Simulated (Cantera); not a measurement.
Predominance diagram of Fe at 1177 °C against the partial pressures of O2 and S2 (log10, bar). Standard-state values (1 bar) from the NASA 1993 polynomials, evaluated with Cantera. Candidates: Fe(γ), FeO(s), FeS(s), Fe2O3(s), Fe3O4(s). Only these pure phases compete in this equilibrium. FeO, FeS: taken at fixed stoichiometry.

```
log p(S2) \ log p(O2)
        columns: -22, -20.8, -19.6, -18.4, -17.2, -15.9, -14.7, -13.5, -12.3, -11.1, -9.9, -8.7, -7.5, -6.3, -5.1, -3.8, -2.6, -1.4, -0.2, 1
      1  A A A A A A A A A A A B B B B B B B B B
   -0.5  A A A A A A A A A A A A B B B B B B B B
     -2  A A A A A A A A A A A C C B B B B B B B
   -3.5  A A A A A A A A A D D C C B B B B B B B
     -5  A A A A A A A A D D D C C C B B B B B B
   -6.5  E E E E E E E E D D D C C C C B B B B B
     -8  E E E E E E E E D D D C C C C B B B B B
   -9.5  E E E E E E E E D D D C C C C C B B B B
    -11  E E E E E E E E D D D C C C C C B B B B
```

A: FeS(s); B: out of reach (another gas would pass 10 bar, or a non-metal would condense); C: Fe3O4(s); D: FeO(s); E: Fe(γ).
